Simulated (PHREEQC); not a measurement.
Part of a PHREEQC output (ion-association model, wateq4f.dat) (species under 1e-09 mol/kgw left out):

```
Initial solution 1.

-----------------------------Solution composition------------------------------

	Elements           Molality       Moles

	Cl                1.900e-03   1.900e-03
	Ni                8.600e-03   8.600e-03
	S(6)              8.600e-03   8.600e-03

----------------------------Description of solution----------------------------

                                       pH  =   2.899      Charge balance
                                       pe  =   4.000
                        Activity of water  =   1.000
                 Ionic strength (mol/kgw)  =   2.666e-02
                       Mass of water (kg)  =   1.000e+00
                 Total alkalinity (eq/kg)  =  -1.900e-03
                       Temperature (°C)  =  25.00
                  Electrical balance (eq)  =   2.521e-15
 Percent error, 100*(Cat-|An|)/(Cat+|An|)  =   0.00
                               Iterations  =   7
                                  Total H  = 1.110143e+02
                                  Total O  = 5.554062e+01

----------------------------Distribution of species----------------------------

                                               Log       Log       Log    mole V
   Species          Molality    Activity  Molality  Activity     Gamma  cm³/mol

   H+              1.435e-03   1.261e-03    -2.843    -2.899    -0.056      0.00
   H2O             5.551e+01   9.997e-01     1.744    -0.000     0.000     18.07
Cl            1.900e-03
   Cl-             1.884e-03   1.604e-03    -2.725    -2.795    -0.070     (0)
   NiCl+           1.621e-05   1.388e-05    -4.790    -4.858    -0.068     (0)
   NiCl2           8.035e-08   8.085e-08    -7.095    -7.092     0.003     (0)
Ni            8.600e-03
   Ni+2            6.414e-03   3.444e-03    -2.193    -2.463    -0.270     (0)
   NiSO4           2.169e-03   2.182e-03    -2.664    -2.661     0.003     (0)
   NiCl+           1.621e-05   1.388e-05    -4.790    -4.858    -0.068     (0)
   Ni(SO4)2-2      7.093e-07   3.809e-07    -6.149    -6.419    -0.270     (0)
   NiCl2           8.035e-08   8.085e-08    -7.095    -7.092     0.003     (0)
S(6)          8.600e-03
   SO4-2           5.965e-03   3.250e-03    -2.224    -2.488    -0.264     (0)
   NiSO4           2.169e-03   2.182e-03    -2.664    -2.661     0.003     (0)
   HSO4-           4.650e-04   3.984e-04    -3.333    -3.400    -0.067     (0)
   Ni(SO4)2-2      7.093e-07   3.809e-07    -6.149    -6.419    -0.270     (0)

------------------------------Saturation indices-------------------------------

  Phase               SI** log IAP   log K(298 K,   1 atm)

  Bunsenite        -9.11      3.34   12.45  NiO
  H2(g)           -13.80    -16.95   -3.15  H2
  H2O(g)           -1.51     -0.00    1.51  H2O
  Morenosite       -2.59     -4.95   -2.36  NiSO4:7H2O
  Ni(OH)2          -7.46      3.34   10.80  Ni(OH)2
  Ni4(OH)6SO4     -26.94      5.06   32.00  Ni4(OH)6SO4
  O2(g)           -55.59    -58.48   -2.89  O2
  Retgersite       -2.91     -4.95   -2.04  NiSO4:6H2O

**For a gas, SI = log10(fugacity). Fugacity = pressure * phi / 1 atm.
  For ideal gases, phi = 1.
```

Question: What share of the Ni does its main species hold, and what mean charge does dissolved Ni carry?

Answer: Ni+2 holds 75 % of the Ni; over all its species the charge per Ni is 1.49.

This is a speciation only: nothing precipitates in the calculation. Rows of some solids may be left out of the saturation table. The pe isn't typed and stays at its default of 4, so the indices of metals, sulfur and redox gases mean little.
